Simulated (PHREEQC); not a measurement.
PHREEQC input (ion-association model, wateq4f.dat):

```
SOLUTION 1
  temp 60
  units mmol/kgw
  pH 7 charge
  F 7.4
  Ag 5.2
  S(6) 30
  Na 60
END
```

Output (species under 1e-08 mol/kgw left out):

```
Initial solution 1.

-----------------------------Solution composition------------------------------

	Elements           Molality       Moles

	Ag                5.200e-03   5.200e-03
	F                 7.400e-03   7.400e-03
	Na                6.000e-02   6.000e-02
	S(6)              3.000e-02   3.000e-02

----------------------------Description of solution----------------------------

                                       pH  =   3.875      Charge balance
                                       pe  =   4.000
                        Activity of water  =   0.998
                 Ionic strength (mol/kgw)  =   8.645e-02
                       Mass of water (kg)  =   1.000e+00
                 Total alkalinity (eq/kg)  =  -2.200e-03
                       Temperature (°C)  =  60.00
                  Electrical balance (eq)  =  -7.686e-13
 Percent error, 100*(Cat-|An|)/(Cat+|An|)  =  -0.00
                               Iterations  =   8
                                  Total H  = 1.110146e+02
                                  Total O  = 5.562622e+01

----------------------------Distribution of species----------------------------

                                               Log       Log       Log    mole V
   Species          Molality    Activity  Molality  Activity     Gamma  cm³/mol

   H+              1.624e-04   1.335e-04    -3.789    -3.875    -0.085      0.00
   H2O             5.551e+01   9.983e-01     1.744    -0.001     0.000     18.32
Ag            5.200e-03
   Ag+             4.186e-03   3.250e-03    -2.378    -2.488    -0.110     (0)
   AgSO4-          9.951e-04   7.727e-04    -3.002    -3.112    -0.110     (0)
   AgF             1.869e-05   1.907e-05    -4.728    -4.720     0.009     (0)
F             7.400e-03
   F-              5.568e-03   4.229e-03    -2.254    -2.374    -0.119     (0)
   HF              1.624e-03   1.656e-03    -2.789    -2.781     0.009     (0)
   NaF             1.053e-04   1.074e-04    -3.978    -3.969     0.009     (0)
   HF2-            4.053e-05   3.079e-05    -4.392    -4.512    -0.119     (0)
   AgF             1.869e-05   1.907e-05    -4.728    -4.720     0.009     (0)
   H2F2            1.832e-06   1.868e-06    -5.737    -5.729     0.009     (0)
Na            6.000e-02
   Na+             5.668e-02   4.413e-02    -1.247    -1.355    -0.109     (0)
   NaSO4-          3.215e-03   2.525e-03    -2.493    -2.598    -0.105     (0)
   NaF             1.053e-04   1.074e-04    -3.978    -3.969     0.009     (0)
S(6)          3.000e-02
   SO4-2           2.542e-02   9.361e-03    -1.595    -2.029    -0.434     (0)
   NaSO4-          3.215e-03   2.525e-03    -2.493    -2.598    -0.105     (0)
   AgSO4-          9.951e-04   7.727e-04    -3.002    -3.112    -0.110     (0)
   HSO4-           3.696e-04   2.861e-04    -3.432    -3.543    -0.111     (0)

------------------------------Saturation indices-------------------------------

  Phase               SI** log IAP   log K(333 K,   1 atm)

  Ag2O             -9.00      2.77   11.78  Ag2O
  AgF:4H2O         -5.74     -4.86    0.88  AgF:4H2O
  AgMetal           5.08     -6.49  -11.57  Ag
  H2(g)           -15.75    -19.03   -3.29  H2
  H2O(g)           -0.70     -0.00    0.70  H2O
  Mirabilite       -5.09     -4.75    0.35  Na2SO4:10H2O
  O2(g)           -41.14    -44.20   -3.06  O2
  Thenardite       -4.52     -4.74   -0.22  Na2SO4

**For a gas, SI = log10(fugacity). Fugacity = pressure * phi / 1 atm.
  For ideal gases, phi = 1.
```

This is a speciation only: nothing precipitates in the calculation. Species that the database lacks are ignored. Away from 25 °C the constants follow the database's enthalpies or fits; those with neither stay at their 25 °C values. Rows of some solids may be left out of the saturation table. The pe isn't typed and stays at its default of 4, so the indices of metals, sulfur and redox gases mean little. Solids whose constants lack an enthalpy keep their 25 °C log K in the table.
